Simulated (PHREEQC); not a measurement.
1.3 g of hydrous ferric oxide (600 m²/g; 0.2 weak and 0.005 strong sites per Fe, Dzombak-Morel constants, diffuse double layer) in 1 kg of water with 0.1 mol/kgw of an inert sodium salt and 0.041 mmol/kgw NaF and 3 mmol/kgw CdCl2, at 25 °C; the pH is set by adding NaOH or the inert anion's acid. Oxygen alone is held at its pressure in air (log pO2 = -0.68). CO2 from the air is kept out. Precipitation was switched off in this run.

Model: ion-association model, wateq4f.dat, run in PHREEQC.

```csv
pH,F sorbed (%),Cd sorbed (%),surface charge σ (C/m²),surface potential ψ (mV)
3,90.0,0.0,0.359,150
3.5,93.0,0.0,0.347,148
4,93.4,0.0,0.320,144
4.5,92.2,0.2,0.273,136
5,89.1,1.1,0.217,125
5.5,83.2,2.3,0.163,110
6,73.0,4.1,0.117,94
6.5,59.4,11.6,0.087,80
7,47.8,27.2,0.077,74
7.5,34.7,42.0,0.076,74
8,19.1,51.9,0.075,73
8.5,8.0,56.7,0.073,72
9,2.8,58.5,0.072,71
```

Along this series the solution becomes supersaturated in solids that the run did not let form, among them Cd(OH)2. The oxide is taken as insoluble; below pH 4 it would dissolve.
